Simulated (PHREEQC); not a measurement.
Part of a PHREEQC output (ion-association model, phreeqc.dat) (species under 1e-09 mol/kgw left out):

```
Initial solution 1.

-----------------------------Solution composition------------------------------

	Elements           Molality       Moles

	F                 5.277e-02   5.277e-02
	N(-3)             1.900e-04   1.900e-04
	Si                4.300e-04   4.300e-04

----------------------------Description of solution----------------------------

                                       pH  =   2.195      Charge balance
                                       pe  =   4.000
    Specific Conductance (µS/cm,  20°C)  = 2280
                        Density (g/cm³)  =   0.99871
                               Volume (L)  =   1.00236
                        Activity of water  =   0.999
                 Ionic strength (mol/kgw)  =   7.544e-03
                       Mass of water (kg)  =   1.000e+00
                 Total alkalinity (eq/kg)  =  -5.258e-02
                       Temperature (°C)  =  20.00
                  Electrical balance (eq)  =  -3.793e-15
 Percent error, 100*(Cat-|An|)/(Cat+|An|)  =  -0.00
                               Iterations  =  13
                                  Total H  = 1.110641e+02
                                  Total O  = 5.550622e+01

----------------------------Distribution of species----------------------------

                                               Log       Log       Log    mole V
   Species          Molality    Activity  Molality  Activity     Gamma  cm³/mol

   H+              6.924e-03   6.388e-03    -2.160    -2.195    -0.035      0.00
   H2O             5.551e+01   9.990e-01     1.744    -0.000     0.000     18.05
F             5.277e-02
   HF              4.308e-02   4.315e-02    -1.366    -1.365     0.001     12.26
   F-              5.398e-03   4.924e-03    -2.268    -2.308    -0.040     -1.34
   HF2-            8.558e-04   7.818e-04    -3.068    -3.107    -0.039     21.86
   SiF6-2          4.300e-04   3.017e-04    -3.367    -3.520    -0.154     42.43
N(-3)         1.900e-04
   NH4+            1.900e-04   1.729e-04    -3.721    -3.762    -0.041     17.84
Si            4.300e-04
   SiF6-2          4.300e-04   3.017e-04    -3.367    -3.520    -0.154     42.43

------------------------------Saturation indices-------------------------------

  Phase               SI** log IAP   log K(293 K,   1 atm)

  Chalcedony       -7.67    -11.28   -3.61  SiO2
  H2(g)           -12.43    -15.52   -3.09  H2
  H2O(g)           -1.63     -0.00    1.63  H2O
  NH3(g)          -12.87    -10.97    1.90  NH3
  O2(g)           -60.13    -62.99   -2.85  O2
  Quartz           -7.22    -11.28   -4.06  SiO2
  SiO2(a)          -8.53    -11.28   -2.75  SiO2

**For a gas, SI = log10(fugacity). Fugacity = pressure * phi / 1 atm.
  For ideal gases, phi = 1.
```

Problem. What share of the F does its main species hold, and what mean charge does dissolved F carry?

Solution. HF holds 82 % of the F; over all its species the charge per F is -0.13.

Precipitation was switched off in this run. SiF6-2 is the database's only silicon fluoride. Rows of some solids may be left out of the saturation table. The pe isn't typed and stays at its default of 4, so the indices of metals, sulfur and redox gases mean little. The printed conductance leaves out ions that have no diffusion coefficient in the database.
